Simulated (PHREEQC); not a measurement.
PHREEQC input (ion-association model, phreeqc.dat):

```
SOLUTION 1
  temp 20
  units mmol/kgw
  pH 7 charge
  N(5) 24
  Ba 12
END
```

Output (species under 1e-12 mol/kgw left out):

```
Initial solution 1.

-----------------------------Solution composition------------------------------

	Elements           Molality       Moles

	Ba                1.200e-02   1.200e-02
	N(5)              2.400e-02   2.400e-02

----------------------------Description of solution----------------------------

                                       pH  =   7.068      Charge balance
                                       pe  =   4.000
    Specific Conductance (µS/cm,  20°C)  = 2415
                        Density (g/cm³)  =   1.00079
                               Volume (L)  =   1.00235
                        Activity of water  =   0.999
                 Ionic strength (mol/kgw)  =   3.600e-02
                       Mass of water (kg)  =   1.000e+00
                 Total alkalinity (eq/kg)  =  -8.957e-19
                       Temperature (°C)  =  20.00
                  Electrical balance (eq)  =  -1.723e-17
 Percent error, 100*(Cat-|An|)/(Cat+|An|)  =  -0.00
                               Iterations  =   4
                                  Total H  = 1.110124e+02
                                  Total O  = 5.557822e+01

----------------------------Distribution of species----------------------------

                                               Log       Log       Log    mole V
   Species          Molality    Activity  Molality  Activity     Gamma  cm³/mol

   H+              9.863e-08   8.560e-08    -7.006    -7.068    -0.062      0.00
   OH-             9.583e-08   7.992e-08    -7.019    -7.097    -0.079     -4.15
   H2O             5.551e+01   9.994e-01     1.744    -0.000     0.000     18.05
Ba            1.200e-02
   Ba+2            1.200e-02   5.988e-03    -1.921    -2.223    -0.302    -12.60
   BaOH+           2.804e-09   2.369e-09    -8.552    -8.625    -0.073     (0)
N(5)          2.400e-02
   NO3-            2.400e-02   1.992e-02    -1.620    -1.701    -0.081     29.12

------------------------------Saturation indices-------------------------------

  Phase               SI** log IAP   log K(293 K,   1 atm)

  H2(g)           -22.17    -25.26   -3.09  H2
  H2O(g)           -1.63     -0.00    1.63  H2O
  O2(g)           -40.64    -43.50   -2.85  O2

**For a gas, SI = log10(fugacity). Fugacity = pressure * phi / 1 atm.
  For ideal gases, phi = 1.
```

Precipitation was switched off in this run. Rows of some solids may be left out of the saturation table. The pe isn't typed and stays at its default of 4, so the indices of metals, sulfur and redox gases mean little.
